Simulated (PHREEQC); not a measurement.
A made-up water analysis in mg/kgw, 25 °C, pH 3.4:

```json
[
 {"constituent": "Na", "mg/kgw": "2250"},
 {"constituent": "K", "mg/kgw": "120"},
 {"constituent": "Ca", "mg/kgw": "102"},
 {"constituent": "Mg", "mg/kgw": "42.3"},
 {"constituent": "Cl", "mg/kgw": "93.4"},
 {"constituent": "S(6) as SO4", "mg/kgw": "5670"},
 {"constituent": "Sr", "mg/kgw": "26.8"},
 {"constituent": "B", "mg/kgw": "13.9"}
]
```

Valence states are taken as typed.

Model: Pitzer model, pitzer.dat, run in PHREEQC.

This is a speciation only: nothing precipitates in the calculation.

Q: Estimate the specific conductance, density.

A: specific conductance 10700 µS/cm; density 1.004 g/cm³.

Q: In which forms is S present?

A: SO4-2 99 %, HSO4- 1.3 % of the S.

Saturation is exceeded, for instance for Celestite; the values hold only as long as no solid forms.
